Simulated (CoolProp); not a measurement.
The fluid at 298.15 K and 0.428 MPa (stagnation) flows isentropically through a choked orifice. The same conditions are run with several fluids, on thermodynamics alone (safety and materials aside).

Model: reference Helmholtz-energy equation of state of each fluid (CHF3 (R23): Penoncello 2003; R1123: Akasaka 2020; propylene: Lemmon 2013; nitrogen: Span 2000; R410A: Lemmon 2003), in CoolProp. Blends and air are pseudo-pure fits.

```tsv
fluid	throat to inlet pressure ratio	mass flux (kg/(m² s))	throat temperature (K)
CHF3 (R23)	0.564	1500	270.1
R1123	0.579	1600	277.7
propylene	0.578	1150	275.9
nitrogen	0.528	987	248.3
R410A	0.573	1520	273.8
```
